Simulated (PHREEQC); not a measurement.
Part of a PHREEQC output (ion-association model, phreeqc.dat) (species under 1e-09 mol/kgw left out):

```
Initial solution 1.

-----------------------------Solution composition------------------------------

	Elements           Molality       Moles

	K                 1.980e-01   1.980e-01
	N(-3)             2.200e-02   2.200e-02
	Na                2.200e-02   2.200e-02
	P                 6.600e-02   6.600e-02
	Si                1.100e-02   1.100e-02

----------------------------Description of solution----------------------------

                                       pH  =  11.872      Charge balance
                                       pe  =   4.000
    Specific Conductance (µS/cm,  35°C)  = 24427
                        Density (g/cm³)  =   1.00844
                               Volume (L)  =   1.00785
                        Activity of water  =   0.994
                 Ionic strength (mol/kgw)  =   3.877e-01
                       Mass of water (kg)  =   1.000e+00
                 Total alkalinity (eq/kg)  =   1.760e-01
                       Temperature (°C)  =  35.00
                  Electrical balance (eq)  =  -3.053e-16
 Percent error, 100*(Cat-|An|)/(Cat+|An|)  =  -0.00
                               Iterations  =  12
                                  Total H  = 1.111482e+02
                                  Total O  = 5.583809e+01

----------------------------Distribution of species----------------------------

                                               Log       Log       Log    mole V
   Species          Molality    Activity  Molality  Activity     Gamma  cm³/mol

   OH-             2.388e-02   1.549e-02    -1.622    -1.810    -0.188     -2.81
   H2O             5.551e+01   9.942e-01     1.744    -0.003     0.000     18.12
K             1.980e-01
   K+              1.969e-01   1.294e-01    -0.706    -0.888    -0.182      9.77
   KHPO4-          1.137e-03   7.990e-04    -2.944    -3.097    -0.153     38.58
N(-3)         2.200e-02
   NH3             2.195e-02   2.400e-02    -1.659    -1.620     0.039     24.72
   NH4+            4.672e-05   2.857e-05    -4.330    -4.544    -0.214     18.57
Na            2.200e-02
   Na+             2.186e-02   1.569e-02    -1.660    -1.804    -0.144     -0.31
   NaHPO4-         1.379e-04   9.688e-05    -3.861    -4.014    -0.153     64.84
P             6.600e-02
   PO4-3           5.098e-02   1.290e-03    -1.293    -2.889    -1.597    -19.15
   HPO4-2          1.375e-02   3.166e-03    -1.862    -2.499    -0.638      8.75
   KHPO4-          1.137e-03   7.990e-04    -2.944    -3.097    -0.153     38.58
   NaHPO4-         1.379e-04   9.688e-05    -3.861    -4.014    -0.153     64.84
   H2PO4-          9.228e-08   6.485e-08    -7.035    -7.188    -0.153     34.07
Si            1.100e-02
   H3SiO4-         8.736e-03   5.807e-03    -2.059    -2.236    -0.177     28.74
   H2SiO4-2        2.229e-03   5.435e-04    -2.652    -3.265    -0.613     (0)
   H4SiO4          3.489e-05   3.815e-05    -4.457    -4.419     0.039     51.34

------------------------------Saturation indices-------------------------------

  Phase               SI** log IAP   log K(308 K,   1 atm)

  Chalcedony       -0.97     -4.41   -3.44  SiO2
  H2(g)           -31.82    -34.94   -3.12  H2
  H2O(g)           -1.26     -0.00    1.26  H2O
  NH3(g)           -3.22     -1.62    1.60  NH3
  O2(g)           -16.43    -19.39   -2.96  O2
  Quartz           -0.58     -4.41   -3.84  SiO2
  SiO2(a)          -1.78     -4.41   -2.63  SiO2

**For a gas, SI = log10(fugacity). Fugacity = pressure * phi / 1 atm.
  For ideal gases, phi = 1.
```

Problem. What share of the P does its main species hold, and what mean charge does dissolved P carry?

Solution. PO4-3 holds 77 % of the P; over all its species the charge per P is -2.75.

Precipitation was switched off in this run. Rows of some solids may be left out of the saturation table. The pe isn't typed and stays at its default of 4, so the indices of metals, sulfur and redox gases mean little. The printed conductance leaves out ions that have no diffusion coefficient in the database. Solids whose constants lack an enthalpy keep their 25 °C log K in the table.
